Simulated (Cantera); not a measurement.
**Reactions in the system Cr-H-N-O**

Source: NASA polynomial tables (part measured, part estimated), evaluated in Cantera. Values are per mole of reaction as written; species without (g) are pure solids or liquids, kept so even where they would boil at 1 bar.

3 H2O(g) + 2 Cr → Cr2O3 + 3 H2(g)

```
T (K)  ΔH° (kJ)  ΔS° (J/K)  ΔG° (kJ)  log10 K
-----  --------  ---------  --------  -------
300      -409.5     -141.5    -367.1    63.91
950      -381.6      -89.6    -296.4    16.30
1025     -379.3      -87.3    -289.8    14.77
1100     -377.3      -85.4    -283.3    13.45
1175     -375.5      -83.9    -277.0    12.31
1250     -374.0      -82.6    -270.7    11.31
1325     -372.9      -81.7    -264.6    10.43
```

3 H2O(g) + 2 CrN → 6 H(g) + Cr2O3 + N2(g)

```csv
T (K),ΔH° (kJ),ΔS° (J/K),ΔG° (kJ),log10 K
300,1133.1,319.3,1037.3,-180.61
950,1174.7,394.3,800.1,-43.99
1025,1178.8,398.4,770.4,-39.26
1100,1182.7,402.1,740.4,-35.16
1175,1186.4,405.4,710.1,-31.57
1250,1189.9,408.3,679.6,-28.40
1325,1193.2,410.8,648.8,-25.58
```

NO2(g) + 5 H2O(g) + Cr2O3 → 10 OH(g) + Cr2N

| T (K) | ΔH° (kJ) | ΔS° (J/K) | ΔG° (kJ) | log10 K |
|---|---|---|---|---|
| 300 | 2578.0 | 638.4 | 2386.5 | -415.52 |
| 950 | 2595.5 | 673.4 | 1955.7 | -107.53 |
| 1025 | 2596.3 | 674.3 | 1905.2 | -97.09 |
| 1100 | 2597.1 | 675.0 | 1854.6 | -88.06 |
| 1175 | 2597.8 | 675.7 | 1803.9 | -80.19 |
| 1250 | 2598.6 | 676.3 | 1753.2 | -73.26 |
| 1325 | 2599.2 | 676.8 | 1702.5 | -67.11 |
